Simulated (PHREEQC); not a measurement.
PHREEQC input (ion-association model, phreeqc.dat):

```
SOLUTION 1
  temp 25
  units mol/kgw
  pH 7 charge
  F 0.11
  N(-3) 0.013
  Si 0.014
  S(6) 0.013
END
```

Output (species under 1e-12 mol/kgw left out):

```
Initial solution 1.

-----------------------------Solution composition------------------------------

	Elements           Molality       Moles

	F                 1.100e-01   1.100e-01
	N(-3)             1.300e-02   1.300e-02
	S(6)              1.300e-02   1.300e-02
	Si                1.400e-02   1.400e-02

----------------------------Description of solution----------------------------

                                       pH  =   1.540      Charge balance
                                       pe  =   4.000
    Specific Conductance (µS/cm,  25°C)  = 12025
                        Density (g/cm³)  =   0.99952
                               Volume (L)  =   1.00452
                        Activity of water  =   0.998
                 Ionic strength (mol/kgw)  =   6.601e-02
                       Mass of water (kg)  =   1.000e+00
                 Total alkalinity (eq/kg)  =  -1.230e-01
                       Temperature (°C)  =  25.00
                  Electrical balance (eq)  =  -1.388e-17
 Percent error, 100*(Cat-|An|)/(Cat+|An|)  =  -0.00
                               Iterations  =  16
                                  Total H  = 1.111314e+02
                                  Total O  = 5.555822e+01

----------------------------Distribution of species----------------------------

                                               Log       Log       Log    mole V
   Species          Molality    Activity  Molality  Activity     Gamma  cm³/mol

   H+              3.426e-02   2.886e-02    -1.465    -1.540    -0.074      0.00
   H2O             5.551e+01   9.983e-01     1.744    -0.001     0.000     18.07
F             1.100e-01
   HF              2.511e-02   2.550e-02    -1.600    -1.593     0.007     12.50
   SiF6-2          1.400e-02   5.991e-03    -1.854    -2.222    -0.369     43.42
   F-              7.437e-04   5.892e-04    -3.129    -3.230    -0.101     -1.10
   HF2-            7.160e-05   5.764e-05    -4.145    -4.239    -0.094     22.27
N(-3)         1.300e-02
   NH4+            1.266e-02   9.866e-03    -1.898    -2.006    -0.108     18.14
   NH4SO4-         3.424e-04   2.757e-04    -3.465    -3.560    -0.094     37.98
   NH3             1.919e-10   1.948e-10    -9.717    -9.710     0.007     24.42
S(6)          1.300e-02
   HSO4-           7.559e-03   6.085e-03    -2.122    -2.216    -0.094     40.48
   SO4-2           5.099e-03   2.169e-03    -2.293    -2.664    -0.371     15.36
   NH4SO4-         3.424e-04   2.757e-04    -3.465    -3.560    -0.094     37.98
Si            1.400e-02
   SiF6-2          1.400e-02   5.991e-03    -1.854    -2.222    -0.369     43.42
   H4SiO4          1.335e-07   1.355e-07    -6.875    -6.868     0.007     52.08

------------------------------Saturation indices-------------------------------

  Phase               SI** log IAP   log K(298 K,   1 atm)

  Chalcedony       -3.32     -6.87   -3.55  SiO2
  H2(g)           -11.13    -14.23   -3.10  H2
  H2O(g)           -1.50     -0.00    1.50  H2O
  NH3(g)          -11.51     -9.71    1.80  NH3
  O2(g)           -61.03    -63.92   -2.89  O2
  Quartz           -2.89     -6.87   -3.98  SiO2
  SiO2(a)          -4.15     -6.87   -2.71  SiO2

**For a gas, SI = log10(fugacity). Fugacity = pressure * phi / 1 atm.
  For ideal gases, phi = 1.
```

This is a speciation only: nothing precipitates in the calculation. Complexes and solids missing from the database can't appear. SiF6-2 is the database's only silicon fluoride. Rows of some solids may be left out of the saturation table. The pe isn't typed and stays at its default of 4, so the indices of metals, sulfur and redox gases mean little. The printed conductance leaves out ions that have no diffusion coefficient in the database.
